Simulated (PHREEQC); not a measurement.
PHREEQC input (ion-association model, phreeqc.dat):

```
SOLUTION 1
  temp 70
  pressure 100
  units mmol/kgw
  pH 7 charge
  N(5) 6.228
  Al 0.076
  B 0.2
END
```

Output (species under 1e-10 mol/kgw left out):

```
Initial solution 1.

-----------------------------Solution composition------------------------------

	Elements           Molality       Moles

	Al                7.600e-05   7.600e-05
	B                 2.000e-04   2.000e-04
	N(5)              6.228e-03   6.228e-03

----------------------------Description of solution----------------------------

                                       pH  =   2.258      Charge balance
                                       pe  =   4.000
    Specific Conductance (µS/cm,  70°C)  = 5255
                        Density (g/cm³)  =   0.98233
                               Volume (L)  =   1.01840
                        Activity of water  =   1.000
                 Ionic strength (mol/kgw)  =   6.453e-03
                       Mass of water (kg)  =   1.000e+00
                 Total alkalinity (eq/kg)  =  -6.000e-03
                       Temperature (°C)  =  70.00
                           Pressure (atm)  = 100.00
                  Electrical balance (eq)  =   5.244e-16
 Percent error, 100*(Cat-|An|)/(Cat+|An|)  =   0.00
                               Iterations  =  15
                                  Total H  = 1.110190e+02
                                  Total O  = 5.552550e+01

----------------------------Distribution of species----------------------------

                                               Log       Log       Log    mole V
   Species          Molality    Activity  Molality  Activity     Gamma  cm³/mol

   H+              6.001e-03   5.526e-03    -2.222    -2.258    -0.036      0.00
   H2O             5.551e+01   9.998e-01     1.744    -0.000     0.000     18.34
Al            7.600e-05
   Al+3            7.463e-05   3.550e-05    -4.127    -4.450    -0.323    -44.03
   AlOH+2          1.343e-06   9.387e-07    -5.872    -6.027    -0.156    -28.59
   Al(OH)2+        2.879e-08   2.632e-08    -7.541    -7.580    -0.039     (0)
B             2.000e-04
   H3BO3           2.000e-04   2.003e-04    -3.699    -3.698     0.001     41.04
N(5)          6.228e-03
   NO3-            6.228e-03   5.664e-03    -2.206    -2.247    -0.041     31.73

------------------------------Saturation indices-------------------------------

  Phase               SI** log IAP   log K(343 K, 100 atm)

  Al(OH)3(a)       -5.91      2.32    8.24  Al(OH)3
  Gibbsite         -3.63      2.32    5.95  Al(OH)3
  H2(g)           -12.70    -15.88   -3.18  H2
  H2O(g)           -0.49     -0.00    0.49  H2O
  O2(g)           -44.95    -48.09   -3.14  O2

**For a gas, SI = log10(fugacity). Fugacity = pressure * phi / 1 atm.
  For ideal gases, phi = 1.
```

This is a speciation only: nothing precipitates in the calculation. Under pressure, the constants of complexes without a molar volume in the database are unreliable. Away from 25 °C the constants follow the database's enthalpies or fits; those with neither stay at their 25 °C values. Rows of some solids may be left out of the saturation table. The pe isn't typed and stays at its default of 4, so the indices of metals, sulfur and redox gases mean little. Solids whose constants lack an enthalpy keep their 25 °C log K in the table. Solids without a molar volume get a wrong pressure term in the table.
